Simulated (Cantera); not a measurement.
A Cantera script and its output.

```python
import numpy as np
import cantera as ct

gas = ct.Solution("gri30.yaml")
gas.TPX = 650, 13332, {'C2H4': 1, 'O2': 4.05, 'N2': 15.2, 'CO2': 3.7}
flame = ct.FreeFlame(gas, width=0.16)
flame.set_refine_criteria(ratio=3, slope=0.08, curve=0.16)
flame.transport_model = "unity-Lewis-number"
flame.solve(loglevel=0, auto=True)
z, T = flame.grid, flame.T
thick = (T[-1] - T[0]) / np.gradient(T, z).max()
show = ['C2H4', 'O2', 'CO2', 'H2O2', 'CH2CO', 'CH3']
print(f"laminar burning velocity  {flame.velocity[0] * 100:.3f} cm/s")
print(f"burnt temperature         {T[-1]:.1f} K")
print(f"thermal thickness         {thick * 1e3:.4f} mm")
print(f"grid points               {len(z)}")
z0 = z[flame.heat_release_rate.argmax()]
print(f"{'z/mm':>9s}{'T/K':>9s}{'u/(m/s)':>9s}" + "".join(f"{s:>11s}" for s in show))
rows = []
for k in (-3, -2, -1.5, -1, -0.5, -0.25, 0, 0.25, 0.5, 1, 2, 4, 8):
    zz = z0 + k * thick
    rows.append([k * thick, np.interp(zz, z, T), np.interp(zz, z, flame.velocity),
                 *(np.interp(zz, z, flame.X[gas.species_index(s)]) for s in show)])
    print(f"{rows[-1][0] * 1e3:9.3f}{rows[-1][1]:9.1f}{rows[-1][2]:9.3f}" + "".join(f"{x:11.3e}" for x in rows[-1][3:]))
```

Output:

```
laminar burning velocity  121.857 cm/s
burnt temperature         1976.9 K
thermal thickness         2.6158 mm
grid points               145
     z/mm      T/K  u/(m/s)       C2H4         O2        CO2       H2O2      CH2CO        CH3
   -7.847    650.1    1.219  4.175e-02  1.691e-01  1.545e-01  6.444e-08  2.114e-07  1.956e-09
   -5.232    650.8    1.220  4.171e-02  1.690e-01  1.545e-01  6.642e-07  2.191e-06  2.076e-08
   -3.924    653.3    1.225  4.159e-02  1.688e-01  1.545e-01  2.578e-06  8.599e-06  8.061e-08
   -2.616    670.7    1.258  4.071e-02  1.670e-01  1.548e-01  1.462e-05  5.402e-05  5.524e-07
   -1.308    833.8    1.574  3.238e-02  1.501e-01  1.571e-01  7.185e-05  5.030e-04  2.907e-05
   -0.654   1103.0    2.107  1.830e-02  1.214e-01  1.616e-01  6.139e-05  1.239e-03  2.597e-04
    0.000   1400.7    2.715  3.891e-03  8.734e-02  1.689e-01  4.625e-06  1.001e-03  2.862e-04
    0.654   1516.4    2.952  1.821e-04  7.020e-02  1.766e-01  2.191e-07  1.631e-04  2.812e-05
    1.308   1540.7    2.997  3.625e-06  6.510e-02  1.822e-01  1.911e-07  9.392e-06  9.965e-07
    2.616   1568.5    3.046  2.602e-09  6.189e-02  1.885e-01  1.739e-07  2.672e-08  2.466e-09
    5.232   1609.2    3.115  2.395e-13  5.982e-02  1.934e-01  1.421e-07  8.636e-12  9.081e-13
   10.463   1664.3    3.208  1.838e-19  5.809e-02  1.980e-01  1.026e-07  4.483e-17  2.464e-17
   20.926   1729.6    3.316  8.463e-28  5.593e-02  2.038e-01  6.783e-08  3.081e-21  5.972e-18
```

Model: GRI-Mech 3.0 (53 species, 325 reactions), integrated in Cantera. GRI-Mech 3.0 was tuned for natural gas; its chemistry of ethylene as a main component is partial and can be far from experiment. Unity Lewis numbers drop preferential diffusion, which matters most where H2 and H carry the flame. Burning velocities carry a grid error of a few per cent, more on coarse grids.
